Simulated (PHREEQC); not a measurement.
Part of a PHREEQC output (ion-association model, phreeqc.dat) (species under 1e-09 mol/kgw left out):

```
Initial solution 1.

-----------------------------Solution composition------------------------------

	Elements           Molality       Moles

	Ba                2.000e-05   2.000e-05
	Ca                8.350e-04   8.350e-04
	Cl                2.209e-04   2.209e-04  Charge balance
	K                 1.570e-04   1.570e-04
	Mg                1.040e-03   1.040e-03
	Na                2.950e-03   2.950e-03
	S(6)              5.600e-03   5.600e-03
	Sr                3.060e-06   3.060e-06
	Zn                1.350e-06   1.350e-06

----------------------------Description of solution----------------------------

                                       pH  =   2.540
                                       pe  =  12.900
    Specific Conductance (µS/cm,  50°C)  = 3047
                        Density (g/cm³)  =   0.98861
                               Volume (L)  =   1.01221
                        Activity of water  =   1.000
                 Ionic strength (mol/kgw)  =   1.387e-02
                       Mass of water (kg)  =   1.000e+00
                 Total alkalinity (eq/kg)  =  -4.515e-03
                       Temperature (°C)  =  50.00
                  Electrical balance (eq)  =   1.799e-12
 Percent error, 100*(Cat-|An|)/(Cat+|An|)  =   0.00
                               Iterations  =   5
                                  Total H  = 1.110169e+02
                                  Total O  = 5.552862e+01

----------------------------Distribution of species----------------------------

                                               Log       Log       Log    mole V
   Species          Molality    Activity  Molality  Activity     Gamma  cm³/mol

   H+              3.210e-03   2.884e-03    -2.493    -2.540    -0.047      0.00
   H2O             5.551e+01   9.998e-01     1.744    -0.000     0.000     18.23
Ba            2.000e-05
   Ba+2            1.186e-05   7.221e-06    -4.926    -5.141    -0.216    -11.48
   BaSO4           8.137e-06   8.163e-06    -5.090    -5.088     0.001     (0)
Ca            8.350e-04
   Ca+2            6.404e-04   3.964e-04    -3.194    -3.402    -0.208    -17.88
   CaSO4           1.884e-04   1.890e-04    -3.725    -3.723     0.001      8.19
   CaHSO4+         6.189e-06   5.464e-06    -5.208    -5.262    -0.054     (0)
Cl            2.209e-04
   Cl-             2.209e-04   1.947e-04    -3.656    -3.711    -0.055     18.34
K             1.570e-04
   K+              1.534e-04   1.351e-04    -3.814    -3.869    -0.055      9.67
   KSO4-           3.609e-06   3.202e-06    -5.443    -5.495    -0.052     34.43
Mg            1.040e-03
   Mg+2            6.515e-04   4.069e-04    -3.186    -3.390    -0.204    -22.45
   MgSO4           3.885e-04   3.897e-04    -3.411    -3.409     0.001      6.53
Na            2.950e-03
   Na+             2.912e-03   2.577e-03    -2.536    -2.589    -0.053     -0.40
   NaSO4-          3.800e-05   3.371e-05    -4.420    -4.472    -0.052     13.12
S(6)          5.600e-03
   SO4-2           3.667e-03   2.255e-03    -2.436    -2.647    -0.211     16.47
   HSO4-           1.299e-03   1.146e-03    -2.887    -2.941    -0.054     41.36
   MgSO4           3.885e-04   3.897e-04    -3.411    -3.409     0.001      6.53
   CaSO4           1.884e-04   1.890e-04    -3.725    -3.723     0.001      8.19
   NaSO4-          3.800e-05   3.371e-05    -4.420    -4.472    -0.052     13.12
   BaSO4           8.137e-06   8.163e-06    -5.090    -5.088     0.001     (0)
   CaHSO4+         6.189e-06   5.464e-06    -5.208    -5.262    -0.054     (0)
   KSO4-           3.609e-06   3.202e-06    -5.443    -5.495    -0.052     34.43
   SrSO4           8.050e-07   8.076e-07    -6.094    -6.093     0.001     24.93
   ZnSO4           3.742e-07   3.754e-07    -6.427    -6.426     0.001     18.77
   Zn(SO4)2-2      9.483e-09   5.762e-09    -8.023    -8.239    -0.216      2.79
Sr            3.060e-06
   Sr+2            2.255e-06   1.400e-06    -5.647    -5.854    -0.207    -18.05
   SrSO4           8.050e-07   8.076e-07    -6.094    -6.093     0.001     24.93
Zn            1.350e-06
   Zn+2            9.654e-07   5.944e-07    -6.015    -6.226    -0.211    -26.57
   ZnSO4           3.742e-07   3.754e-07    -6.427    -6.426     0.001     18.77
   Zn(SO4)2-2      9.483e-09   5.762e-09    -8.023    -8.239    -0.216      2.79

------------------------------Saturation indices-------------------------------

  Phase               SI** log IAP   log K(323 K,   1 atm)

  Barite            1.86     -7.79   -9.64  BaSO4
  Celestite        -1.70     -8.50   -6.80  SrSO4
  Gypsum           -1.43     -6.05   -4.62  CaSO4:2H2O
  H2(g)           -30.99    -34.13   -3.14  H2
  H2O(g)           -0.92     -0.00    0.92  H2O
  Halite           -7.89     -6.30    1.59  NaCl
  O2(g)           -13.65    -16.68   -3.03  O2
  Sylvite          -8.60     -7.58    1.02  KCl
  Zn(OH)2(e)      -12.65     -1.15   11.50  Zn(OH)2

**For a gas, SI = log10(fugacity). Fugacity = pressure * phi / 1 atm.
  For ideal gases, phi = 1.
```

Problem. What share of the S does its main species hold, and what mean charge does dissolved S carry?

Solution. SO4-2 holds 65 % of the S; over all its species the charge per S is -1.55.

No solid was allowed to form. Saturation is exceeded, for instance for Barite; the values hold only as long as no solid forms. Species that the database lacks are ignored. Constants without temperature data keep their 25 °C values here. Rows of some solids may be left out of the saturation table. Solids whose constants lack an enthalpy keep their 25 °C log K in the table.
